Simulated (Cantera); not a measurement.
Predominance diagram of Sr at 1327 °C against the partial pressures of O₂ and Cl₂ (log10, bar). Source: NASA polynomial tables (part measured, part estimated), evaluated in Cantera. Candidates: Sr(l), SrCl₂(l), SrO(s). Only these pure phases compete in this equilibrium. Not in the tables: the peroxide, oxide halides.

```
log p(Cl₂) \ log p(O₂)
        columns: -22, -20.5, -19.1, -17.6, -16.1, -14.7, -13.2, -11.7, -10.3, -8.8, -7.3, -5.9, -4.4, -2.9, -1.5, 0
      0  A A A A A A A A A A A A A A A A
   -1.1  A A A A A A A A A A A A A A A A
   -2.2  A A A A A A A A A A A A A A A A
   -3.3  A A A A A A A A A A A A A A A A
   -4.4  A A A A A A A A A A A A A A A A
   -5.5  A A A A A A A A A A A A A A A A
   -6.5  A A A A A A A A A A A A A A B B
   -7.6  A A A A A A A A A A A A A B B B
   -8.7  A A A A A A A A A A A B B B B B
   -9.8  A A A A A A A A A A B B B B B B
  -10.9  A A A A A A A A B B B B B B B B
    -12  A A A A A A A B B B B B B B B B
```

A: SrCl₂(l); B: SrO(s).
